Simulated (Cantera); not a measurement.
Cantera run:

```python
import numpy as np
import cantera as ct

gas_names = """
    O2 H2O
""".split()
cond_names = """
    Li(L) LiH(s) LiOH(L) Li2O(s)
""".split()


# ... load() reads the species with a 1 bar reference pressure and builds the phases ...
species = {s.name: s for s in load("nasa_gas.yaml", gas_names) + load("nasa_condensed.yaml", cond_names)}
T = 950
g = {n: (s.thermo.h(T) - T * s.thermo.s(T)) / (ct.gas_constant * T * np.log(10)) for n, s in species.items()}
valid = cond_names  # the entries whose range holds T


def stable(la, lb):
    # potentials (over RT ln 10) of the two non-metals from log10 p(O2) and log10 p(H2O) in bar
    mu = {}
    mu["O"] = (g["O2"] + la) / 2
    mu["H"] = (g["H2O"] + lb - 1 * mu["O"]) / 2
    cost = {}
    for n in valid:
        c = species[n].composition
        cost[n] = (g[n] - sum(c.get(e, 0) * m for e, m in mu.items())) / c["Li"]
    return min(cost, key=cost.get)


results = []
for lb in [1, -1.3, -3.6, -5.9, -8.2, -10.5, -12.8, -15.1, -17.4, -19.7, -22]:
    row = [stable(la, lb) for la in [-38, -36.1, -34.2, -32.3, -30.4, -28.5, -26.6, -24.7, -22.8, -20.9, -19, -17.1, -15.2, -13.3, -11.4, -9.5, -7.6, -5.7, -3.8, -1.9, 0]]
    results.append(row)
    print(f"{lb:6.1f}  " + " ".join(f"{valid.index(n):x}" for n in row))
print("key: " + ", ".join(f"{i:x} {n}" for i, n in enumerate(valid)))
```

Output:

```
   1.0  1 1 2 2 2 2 2 2 2 2 2 2 2 2 2 2 2 2 2 2 2
  -1.3  1 3 3 3 3 3 3 3 3 3 3 3 3 3 3 3 3 3 3 3 3
  -3.6  3 3 3 3 3 3 3 3 3 3 3 3 3 3 3 3 3 3 3 3 3
  -5.9  3 3 3 3 3 3 3 3 3 3 3 3 3 3 3 3 3 3 3 3 3
  -8.2  3 3 3 3 3 3 3 3 3 3 3 3 3 3 3 3 3 3 3 3 3
 -10.5  3 3 3 3 3 3 3 3 3 3 3 3 3 3 3 3 3 3 3 3 3
 -12.8  3 3 3 3 3 3 3 3 3 3 3 3 3 3 3 3 3 3 3 3 3
 -15.1  3 3 3 3 3 3 3 3 3 3 3 3 3 3 3 3 3 3 3 3 3
 -17.4  3 3 3 3 3 3 3 3 3 3 3 3 3 3 3 3 3 3 3 3 3
 -19.7  3 3 3 3 3 3 3 3 3 3 3 3 3 3 3 3 3 3 3 3 3
 -22.0  3 3 3 3 3 3 3 3 3 3 3 3 3 3 3 3 3 3 3 3 3
key: 0 Li(L), 1 LiH(s), 2 LiOH(L), 3 Li2O(s)
```

Source: NASA polynomial tables (part measured, part estimated), evaluated in Cantera. Not in the tables: the peroxide. Part of the grid cannot be reached: there another gas would pass 10 bar, or a non-metal would condense.
